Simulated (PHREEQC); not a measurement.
Part of a PHREEQC output (ion-association model, phreeqc.dat) (species under 1e-09 mol/kgw left out):

```
Initial solution 1.

-----------------------------Solution composition------------------------------

	Elements           Molality       Moles

	F                 5.865e-02   5.865e-02
	N(-3)             2.248e-03   2.248e-03
	P                 1.800e-04   1.800e-04
	Si                1.100e-03   1.100e-03

----------------------------Description of solution----------------------------

                                       pH  =   2.224      Charge balance
                                       pe  =   4.000
    Specific Conductance (µS/cm,  25°C)  = 2573
                        Density (g/cm³)  =   0.99763
                               Volume (L)  =   1.00363
                        Activity of water  =   0.999
                 Ionic strength (mol/kgw)  =   9.889e-03
                       Mass of water (kg)  =   1.000e+00
                 Total alkalinity (eq/kg)  =  -5.658e-02
                       Temperature (°C)  =  25.00
                  Electrical balance (eq)  =   2.602e-18
 Percent error, 100*(Cat-|An|)/(Cat+|An|)  =   0.00
                               Iterations  =  12
                                  Total H  = 1.110740e+02
                                  Total O  = 5.550694e+01

----------------------------Distribution of species----------------------------

                                               Log       Log       Log    mole V
   Species          Molality    Activity  Molality  Activity     Gamma  cm³/mol

   H+              6.541e-03   5.976e-03    -2.184    -2.224    -0.039      0.00
   H2O             5.551e+01   9.990e-01     1.744    -0.000     0.000     18.07
F             5.865e-02
   HF              4.461e-02   4.471e-02    -1.351    -1.350     0.001     12.50
   F-              5.540e-03   4.989e-03    -2.256    -2.302    -0.046     -1.25
   SiF6-2          1.100e-03   7.362e-04    -2.959    -3.133    -0.174     42.83
   HF2-            9.485e-04   8.559e-04    -3.023    -3.068    -0.045     22.12
N(-3)         2.248e-03
   NH4+            2.248e-03   2.018e-03    -2.648    -2.695    -0.047     18.02
P             1.800e-04
   H2PO4-          1.003e-04   9.080e-05    -3.999    -4.042    -0.043     33.28
   H3PO4           7.972e-05   7.990e-05    -4.098    -4.097     0.001     47.41
   HPO4-2          1.410e-09   9.434e-10    -8.851    -9.025    -0.174      6.97
Si            1.100e-03
   SiF6-2          1.100e-03   7.362e-04    -2.959    -3.133    -0.174     42.83

------------------------------Saturation indices-------------------------------

  Phase               SI** log IAP   log K(298 K,   1 atm)

  Chalcedony       -7.06    -10.61   -3.55  SiO2
  H2(g)           -12.50    -15.60   -3.10  H2
  H2O(g)           -1.50     -0.00    1.50  H2O
  NH3(g)          -11.51     -9.72    1.80  NH3
  O2(g)           -58.29    -61.19   -2.89  O2
  Quartz           -6.63    -10.61   -3.98  SiO2
  SiO2(a)          -7.90    -10.61   -2.71  SiO2

**For a gas, SI = log10(fugacity). Fugacity = pressure * phi / 1 atm.
  For ideal gases, phi = 1.
```

**Question.** What share of the F does its main species hold, and what mean charge does dissolved F carry?

**Answer.** HF holds 76 % of the F; over all its species the charge per F is -0.15.

No solid was allowed to form. SiF6-2 is the database's only silicon fluoride. Rows of some solids may be left out of the saturation table. The pe isn't typed and stays at its default of 4, so the indices of metals, sulfur and redox gases mean little. The printed conductance leaves out ions that have no diffusion coefficient in the database.
